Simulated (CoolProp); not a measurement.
n-dodecane at 346.68 K and 7.32 MPa is throttled through a valve to 1.54 MPa with no heat exchange. Each further row changes one setting.

The numbers come from the reference Helmholtz-energy equation of state, Lemmon 2004 in CoolProp. It is a short technical equation, of lower accuracy than the large ones.

```
case                       temperature change (K)  final density (kg/m³)
-------------------------  ----------------------  ---------------------
as stated                                    +2.2                    710
outlet pressure 0.462 MPa                    +2.6                    708
outlet pressure 2 MPa                        +2.0                    710
```
